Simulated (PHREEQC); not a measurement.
A solution holds 0.086 mol/kgw H2SeO4, 0.049 mol/kgw HCl, 6.5e-05 mol/kgw FeCl3 and 0.051 mol/kgw CsOH, at 20 °C. Closed to the air; pH follows from the charge balance.

Computed with PHREEQC (ion-association model, wateq4f.dat).

Problem. Give the saturation index SI = log(IAP/K) of Goethite (FeOOH), Hematite (Fe2O3), before anything precipitates. Which could form?

Solution. Goethite -1.33; Hematite -0.68. All of them are undersaturated. (pH 1.03.)

A positive SI says that a solid can form, not how fast.
